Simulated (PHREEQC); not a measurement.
A made-up water analysis in mg/kgw, 22 °C, pH 6.9: Na 1550; K 35; Ca 214; Mg 56.4; Cl 2630; S(6) as SO4 270; Alkalinity as HCO3 0.286; Br 3.49; Ba 1.94.

Cl is adjusted to close the charge balance.
Valence states are taken as typed.

Computed with PHREEQC (Pitzer model, pitzer.dat).

Each row changes one thing in this solution. Precipitation was switched off in this run.

| case | HCO3- (mol/kgw) | CO2 (mol/kgw) | HSO4- (mol/kgw) | MgOH+ (mol/kgw) | CO3-2 (mol/kgw) | SI of Gypsum (CaSO4:2H2O) | SI of Barite (BaSO4) |
|---|---|---|---|---|---|---|---|
| as made | 4.75e-6 | 1.18e-6 | 1.15e-8 | 9.50e-9 | 4.44e-9 | -1.20 | +1.49 |
| temperature from 22 to 80 °C at the same typed pH | (withheld) | (withheld) | (withheld) | 6.44e-7 | (withheld) | (withheld) | +1.02 |
| Br from 3.49 to 10.5 mg/kgw | 4.75e-6 | 1.18e-6 | 1.15e-8 | 9.50e-9 | 4.44e-9 | -1.20 | +1.49 |
| Br from 3.49 to 6.98 mg/kgw | 4.75e-6 | 1.18e-6 | 1.15e-8 | 9.50e-9 | 4.44e-9 | -1.20 | +1.49 |

Task: Complete the blanks.

Result: 
- temperature from 22 to 80 °C at the same typed pH, HCO3- (mol/kgw): 1.44e-6
- temperature from 22 to 80 °C at the same typed pH, CO2 (mol/kgw): 3.06e-7
- temperature from 22 to 80 °C at the same typed pH, HSO4- (mol/kgw): 5.79e-8
- temperature from 22 to 80 °C at the same typed pH, CO3-2 (mol/kgw): 2.36e-9
- temperature from 22 to 80 °C at the same typed pH, SI of Gypsum (CaSO4:2H2O): -1.13

Some of these states are supersaturated (in Barite, for instance). Constants without temperature data keep their 25 °C values here.
